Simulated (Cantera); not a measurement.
# Equilibrium for silicon carbide growth: SiH₄ + CH₄ + H₂

A closed system holds: 1 mol SiH₄, a varied amount of CH₄, 8.1 mol H₂, equilibrated at 0.560 bar.

Equilibrium computed with Cantera from the NASA thermochemical tables; the gas is ideal and each condensed phase is pure. Candidate condensed phases: C, C₆H₆, C₇H₈, C₈H₁₈, Si, SiC; 87 gas species. Mutual solubility and eutectic melting of coexisting phases are not modelled. The numbers say what is thermodynamically allowed, not how fast it happens.

Problem. Map the stable condensed phases over T = 1300, 1400, 1500, 1600, 1700, 1800, 1900, 2000, 2100, 2200, 2300, 2400 K and n(CH₄) in mol = 0.22, 0.35, 0.47, 0.6, 0.73, 0.86, 0.99, 1.1, 1.2, 1.4.

Solution. 
```
T in K \ n(CH₄) in mol
         0.22 0.35 0.47  0.6 0.73 0.86 0.99  1.1  1.2  1.4
   2400     A    A    A    A    A    A    B    B    C    C
   2300     A    A    A    A    A    A    B    B    C    C
   2200     A    A    A    A    A    A    B    C    C    C
   2100     A    A    A    A    A    A    A    C    C    C
   2000     A    A    A    A    A    A    A    C    C    C
   1900     A    A    A    A    A    A    A    C    C    C
   1800     A    A    A    A    A    A    A    C    C    C
   1700     A    A    A    A    A    A    A    C    C    C
   1600     A    A    A    A    A    A    A    C    C    C
   1500     A    A    A    A    A    A    A    C    C    C
   1400     A    A    A    A    A    A    A    C    C    C
   1300     A    A    A    A    A    A    A    C    C    C
```
A: Si + SiC; B: SiC; C: C + SiC.
